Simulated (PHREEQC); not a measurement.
Solution (25 °C): 47 mmol/kgw KHCO3, 17 mmol/kgw Na2HPO4 and 110 mmol/kgw NaCl. Closed to the air; pH follows from the charge balance.

Computed with PHREEQC (ion-association model, wateq4f.dat).

| Item | Result |
|---|---|
| pH | 8.13 |
| ionic strength | 0.203 mol/kgw |
| activity of water | 0.994 |
| total alkalinity | 64.0 meq/kg |

```csv
species,molality,activity,log γ
Na+,0.141,0.104,-0.129
Cl-,0.110,0.0782,-0.148
K+,0.0466,0.0331,-0.148
HCO3-,0.0435,0.0324,-0.128
HPO4-2,0.0147,0.00437,-0.528
NaHCO3,0.00181,0.00190,0.020
NaHPO4-,0.00119,0.000889,-0.128
H2PO4-,0.000696,0.000518,-0.128
CO3-2,0.000668,0.000206,-0.511
NaCO3-,0.000537,0.000401,-0.128
CO2,0.000516,0.000540,0.020
KHPO4-,0.000379,0.000282,-0.128
PO4-3,4.12e-6,2.67e-7,-1.188
```

Precipitation was switched off in this run. Species that the database lacks are ignored. H3PO4, which wateq4f.dat lacks, is added to it with the constant of phreeqc.dat.
